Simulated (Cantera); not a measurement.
Input: 1 mol SiO2, a varied amount of C, 0.022 mol CO, 0.42 mol CH4, equilibrated at 8.80 mbar.

Cantera equilibrium calculation (NASA polynomials, part measured and part estimated; ideal gas, pure solids and liquids). Candidate condensed phases: C, C6H6, C7H8, C8H18, H2O, Si, SiC, SiO2; 123 gas species. Mutual solubility and eutectic melting of coexisting phases are not modelled. The tables hold silica as quartz up to 1696 K and as liquid above; real silica turns to tridymite and cristobalite and melts near 1996 K. Equilibrium is a limit: real reactors are often held back by kinetics, nucleation or transport.

Stable condensed phases, one row left out:

```
T in K \ n(C) in mol
         0.79 0.91  1.1  1.2  1.4  1.6  1.9  2.2  2.5  2.9  3.3  3.8
   2475     A    A    A    A    A    A    B    C    C    C    C    C
   2375     A    A    A    A    B    B    B    B    C    C    C    C
   2275     A    B    B    B    B    B    B    B    C    C    C    C
   2175     B    B    B    B    B    B    B    B    B    C    C    C
   2075     B    B    B    B    B    B    B    B    B    C    C    C
   1975     B    B    B    B    B    B    B    B    B    C    C    C
   1875     B    B    B    B    B    B    B    B    B    C    C    C
   1775     B    B    B    B    B    B    B    B    B    C    C    C
   1675     B    B    B    B    B    B    B    B    B    C    C    C
   1475     D    D    D    D    D    D    D    D    D    C    C    C
   1375     E    E    E    E    E    E    E    E    E    E    E    E
   1275     E    E    E    E    E    E    E    E    E    E    E    E
   1175     F    F    F    F    F    F    F    F    F    F    F    F
```

A: gas only; B: SiC; C: C + SiC; D: SiC + SiO2; E: C + SiC + SiO2; F: C + SiO2.

### Question
Give the row for 1575 K.

### Answer
0.79: SiC + SiO2; 0.91: SiC + SiO2; 1.1: SiC + SiO2; 1.2: SiC + SiO2; 1.4: SiC + SiO2; 1.6: SiC + SiO2; 1.9: SiC + SiO2; 2.2: SiC + SiO2; 2.5: SiC; 2.9: C + SiC; 3.3: C + SiC; 3.8: C + SiC.
